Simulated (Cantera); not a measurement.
A closed system holds: 1 mol CCl4, 0.089 mol H2, held at 1725 K and 58.5 Torr.

Equilibrium computed with Cantera from the NASA thermochemical tables; the gas is ideal and each condensed phase is pure. Candidate condensed phases: C, C6H6, C7H8, C8H18; 91 gas species. Equilibrium is a limit: real reactors are often held back by kinetics, nucleation or transport.

Base state: Cl 0.511, Cl2 0.426, HCl 0.0634, C2Cl2 3.64e-5 (mole fractions); condensed: C(graphite).

**Question.** What changes in the equilibrium state with this change: temperature from 1725 K to 1875 K?

**Answer.** 
| species | before | after |
|---|---|---|
| Cl | 0.511 | 0.733 |
| Cl2 | 0.426 | 0.213 |
| HCl | 0.0634 | 0.0540 |
| C2Cl2 | 3.64e-5 | 5.96e-5 |
| C(graphite), mol | 1.000 | 1.000 |
